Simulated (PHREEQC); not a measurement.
PHREEQC input (ion-association model, phreeqc.dat):

```
SOLUTION 1
  temp 20
  pressure 300
  units mol/kgw
  pH 7 charge
  Cl 0.0734
  Pb 0.0017
  Na 0.07
END
```

Output (species under 1e-08 mol/kgw left out):

```
Initial solution 1.

-----------------------------Solution composition------------------------------

	Elements           Molality       Moles

	Cl                7.340e-02   7.340e-02
	Na                7.000e-02   7.000e-02
	Pb                1.700e-03   1.700e-03

----------------------------Description of solution----------------------------

                                       pH  =   5.558      Charge balance
                                       pe  =   4.000
    Specific Conductance (µS/cm,  20°C)  = 6971
                        Density (g/cm³)  =   1.01495
                               Volume (L)  =   0.98977
                        Activity of water  =   0.998
                 Ionic strength (mol/kgw)  =   7.327e-02
                       Mass of water (kg)  =   1.000e+00
                 Total alkalinity (eq/kg)  =  -4.318e-17
                       Temperature (°C)  =  20.00
                           Pressure (atm)  = 300.00
                  Electrical balance (eq)  =  -1.546e-18
 Percent error, 100*(Cat-|An|)/(Cat+|An|)  =  -0.00
                               Iterations  =   6
                                  Total H  = 1.110124e+02
                                  Total O  = 5.550622e+01

----------------------------Distribution of species----------------------------

                                               Log       Log       Log    mole V
   Species          Molality    Activity  Molality  Activity     Gamma  cm³/mol

   H+              3.286e-06   2.764e-06    -5.483    -5.558    -0.075      0.00
   H2O             5.551e+01   9.975e-01     1.744    -0.001     0.000     17.81
Cl            7.340e-02
   Cl-             7.245e-02   5.744e-02    -1.140    -1.241    -0.101     18.32
   PbCl+           8.182e-04   6.570e-04    -3.087    -3.182    -0.095      8.72
   PbCl2           5.934e-05   6.035e-05    -4.227    -4.219     0.007     33.96
   PbCl3-          2.897e-06   2.326e-06    -5.538    -5.633    -0.095     63.32
   PbCl4-2         1.217e-07   5.062e-08    -6.915    -7.296    -0.381     97.30
Na            7.000e-02
   Na+             7.000e-02   5.649e-02    -1.155    -1.248    -0.093     -0.54
Pb            1.700e-03
   PbCl+           8.182e-04   6.570e-04    -3.087    -3.182    -0.095      8.72
   Pb+2            8.160e-04   3.393e-04    -3.088    -3.469    -0.381    -12.83
   PbCl2           5.934e-05   6.035e-05    -4.227    -4.219     0.007     33.96
   PbOH+           3.163e-06   2.540e-06    -5.500    -5.595    -0.095     (0)
   PbCl3-          2.897e-06   2.326e-06    -5.538    -5.633    -0.095     63.32
   PbCl4-2         1.217e-07   5.062e-08    -6.915    -7.296    -0.381     97.30
   Pb2OH+3         1.185e-07   1.645e-08    -6.926    -7.784    -0.857     (0)

------------------------------Saturation indices-------------------------------

  Phase               SI** log IAP   log K(293 K, 300 atm)

  H2(g)           -19.16    -22.40   -3.24  H2
  H2O(g)           -1.54     -0.00    1.54  H2O
  Halite           -4.11     -2.49    1.62  NaCl
  O2(g)           -46.49    -49.50   -3.01  O2
  Pb(OH)2          -0.56      7.65    8.20  Pb(OH)2

**For a gas, SI = log10(fugacity). Fugacity = pressure * phi / 1 atm.
  For ideal gases, phi = 1.
```

Precipitation was switched off in this run. Complexes and solids missing from the database can't appear. Under pressure, the constants of complexes without a molar volume in the database are unreliable. Rows of some solids may be left out of the saturation table. The pe isn't typed and stays at its default of 4, so the indices of metals, sulfur and redox gases mean little. Solids without a molar volume get a wrong pressure term in the table.
